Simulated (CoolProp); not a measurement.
A single-stage vapour-compression cycle with the fluid: evaporating at 326.15 K (dew point), condensing at 364.15 K (bubble point), superheat 5 K, subcooling 5 K, compressor efficiency 0.8, no pressure losses. The same conditions are run with several fluids, on thermodynamics alone (safety and materials aside).

Model: reference Helmholtz-energy equation of state of each fluid (1,2-dichloroethane: Thol 2015; cyclopropane: Polt 1992; R134a: Tillner-Roth 1994; the fluoroketone C6F12O (FK-5-1-12): McLinden 2015; R1234ze(E): Thol 2016; hexamethyldisiloxane (MM): Thol 2016), in CoolProp. The equations of Platzer and Polt are older, rougher fits.

Q: Rank 1,2-dichloroethane, cyclopropane, R134a, the fluoroketone C6F12O (FK-5-1-12), R1234ze(E), hexamethyldisiloxane (MM) by cooling COP, highest first.

A: 1,2-dichloroethane (6.40), hexamethyldisiloxane (MM) (5.76), cyclopropane (5.43), the fluoroketone C6F12O (FK-5-1-12) (5.13), R1234ze(E) (4.92), R134a (4.70)

```tsv
fluid	pressure ratio	discharge temperature (K)	refrigerating effect (kJ/kg)	volumetric capacity (kJ/m³)
1,2-dichloroethane	3.64	386.4	300	383
cyclopropane	2.16	379.9	276	7540
R134a	2.33	376.5	97.8	6750
the fluoroketone C6F12O (FK-5-1-12)	3.07	364.1	53.5	762
R1234ze(E)	2.35	371.8	95.4	5350
hexamethyldisiloxane (MM)	3.84	364.2	157	188
```

The compression ends wet for: the fluoroketone C6F12O (FK-5-1-12); hexamethyldisiloxane (MM).
